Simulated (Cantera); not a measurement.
Cantera with NASA thermochemical tables; ideal gases at 1 bar, condensed phases pure. Values are per mole of reaction as written; species without (g) are pure solids or liquids, kept so even where they would boil at 1 bar.

Problem. Between 300 and 950 K, where is each reaction favourable under standard conditions?
- 2 H2O(g) + 2 Cs → H2(g) + 2 CsOH

Solution. 
- 2 H2O(g) + 2 Cs → H2(g) + 2 CsOH: ΔG° is -284 kJ at 300 K and -175 kJ at 950 K; it stays negative (K > 1). ΔH° is -294 kJ and ΔS° -126 J/K at 950 K.
